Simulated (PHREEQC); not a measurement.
Synthetic water in mmol/kgw, 25 °C, pH 6.33, pe 2.9:

```json
[
 {"constituent": "Na", "mmol/kgw": "152"},
 {"constituent": "K", "mmol/kgw": "2.59"},
 {"constituent": "Ca", "mmol/kgw": "4.01"},
 {"constituent": "Mg", "mmol/kgw": "27"},
 {"constituent": "Cl", "mmol/kgw": "185"},
 {"constituent": "S(6)", "mmol/kgw": "19.3"},
 {"constituent": "Alkalinity (meq/kgw)", "mmol/kgw": "0.00728"},
 {"constituent": "Mn(2)", "mmol/kgw": "0.204"},
 {"constituent": "Br", "mmol/kgw": "2.62"},
 {"constituent": "Ba", "mmol/kgw": "0.02"}
]
```

Cl is adjusted to close the charge balance.
Valence states are taken as typed.

Computed with PHREEQC (ion-association model, wateq4f.dat).

**Question.** The ionic strength comes out as 0.240 mol/kgw. What activity coefficients do HCO3-, Br-, KSO4-, Mg+2, SO4-2 get?

**Answer.** HCO3- 0.73, Br- 0.74, KSO4- 0.73, Mg+2 0.33, SO4-2 0.27.

No solid was allowed to form. The solution is supersaturated, for example in Barite, so a real one may precipitate; this is no full list. Species that the database lacks are ignored.
